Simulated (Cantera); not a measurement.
What does this Cantera script print?

```python
import numpy as np
import cantera as ct

gas = ct.Solution("gri30.yaml")
gas.TPX = 1575, 101325, {'C2H4': 0.025, 'O2': 0.0021, 'N2': 1}
reactor = ct.IdealGasConstPressureReactor(gas, energy="off", clone=False)
net = ct.ReactorNet([reactor])
net.rtol, net.atol = 1e-08, 1e-18
show = ['C2H4', 'O2', 'H2O2', 'H2', 'CH2O', 'CH2CO']
times = np.geomspace(5e-05, 70, 9)

steps = ct.SolutionArray(gas, extra=["t"])
rows = []
print(f"{'t/s':>10s}{'T/K':>9s}{'P/Pa':>11s}" + "".join(f"{s:>11s}" for s in show))
for t in times:
    while net.time < t:
        t_next = net.step()
        steps.append(gas.state, t=t_next)
    rows.append([np.interp(t, steps.t, y) for y in (steps.T, steps.P, *steps(*show).X.T)])
    print(f"{t:10.3e}{rows[-1][0]:9.1f}{rows[-1][1]:11.4g}" + "".join(f"{x:11.3e}" for x in rows[-1][2:]))
rate = np.gradient(steps.T, steps.t)
print("integrator steps:", len(steps.t))
if steps.T.max() > steps.T[0] + 200:
    print(f"time of steepest temperature rise: {steps.t[rate.argmax()]:.4e} s")
gas.TPX = 1575, 101325, {'C2H4': 0.025, 'O2': 0.0021, 'N2': 1}
gas.equilibrate("TP")
print(f"equilibrium (TP): T = {gas.T:.1f} K  " + "  ".join(f"{s} {gas[s].X[0]:.3e}" for s in show))
```

Output:

```
       t/s      T/K       P/Pa       C2H4         O2       H2O2         H2       CH2O      CH2CO
 5.000e-05   1575.0  1.013e+05  2.430e-02  2.044e-03  2.632e-13  4.375e-05  6.495e-08  2.045e-07
 2.932e-04   1575.0  1.013e+05  1.970e-02  1.630e-03  5.764e-09  4.282e-03  4.350e-05  1.986e-04
 1.720e-03   1575.0  1.013e+05  1.726e-03  3.000e-04  4.224e-10  2.100e-02  1.223e-06  4.880e-05
 1.009e-02   1575.0  1.013e+05  8.442e-05  5.354e-05  4.496e-11  2.238e-02  7.092e-08  5.312e-06
 5.916e-02   1575.0  1.013e+05  6.957e-05  2.611e-06  1.674e-12  2.238e-02  4.960e-09  5.415e-07
 3.470e-01   1575.0  1.013e+05  6.978e-05  4.796e-12  7.489e-17  2.257e-02  1.739e-09  3.562e-07
 2.035e+00   1575.0  1.013e+05  7.146e-05  2.469e-15  3.895e-17  2.334e-02  9.429e-10  2.601e-07
 1.194e+01   1575.0  1.013e+05  7.485e-05  7.580e-17  1.210e-18  2.482e-02  1.167e-10  4.669e-08
 7.000e+01   1575.0  1.013e+05  7.612e-05  1.210e-24  1.203e-26  2.528e-02  4.408e-11  1.235e-09
integrator steps: 1898
equilibrium (TP): T = 1575.0 K  C2H4 1.620e-05  O2 4.809e-26  H2O2 7.900e-29  H2 2.553e-02  CH2O 4.450e-11  CH2CO 5.677e-10
```

Cantera simulation using GRI-Mech 3.0 (53 species, 325 reactions); the numbers are that mechanism's predictions, not measurements. GRI-Mech 3.0 was tuned for natural gas; its chemistry of ethylene as a main component is partial and can be far from experiment. GRI-Mech 3.0 stops at C3 and has no aromatics, soot or wall deposition, so with more carbon than oxygen in the feed, carbon stays in small species such as C2H2 where larger ones or solid carbon would form.
